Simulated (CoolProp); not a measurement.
A simple Rankine cycle with acetone: condensing at 317.15 K, boiler at 0.457 MPa, turbine inlet 396.3 K, turbine efficiency 0.75, pump efficiency 0.8, no recuperator. Each further row changes one setting.

Model: reference Helmholtz-energy equation of state, Lemmon 2006, in CoolProp. It is a short technical equation, of lower accuracy than the large ones.

```csv
case,thermal efficiency (%),net work (kJ/kg),heat in (kJ/kg),turbine exit temperature (K),volume ratio over the turbine
as stated,___,68.9,613,337.1,6.42
turbine inlet 416.3 K,___,74.0,650,358.2,6.39
condensing temperature 309.15 K,12.5,___,631,329.0,8.57
boiler pressure 0.32 MPa,9.4,___,622,349.5,4.51
turbine efficiency 0.65,9.7,59.6,613,343.3,6.56
```

Complete the blanks.


- as stated, thermal efficiency (%): 11.2
- turbine inlet 416.3 K, thermal efficiency (%): 11.4
- condensing temperature 309.15 K, net work (kJ/kg): 79.0
- boiler pressure 0.32 MPa, net work (kJ/kg): 58.7
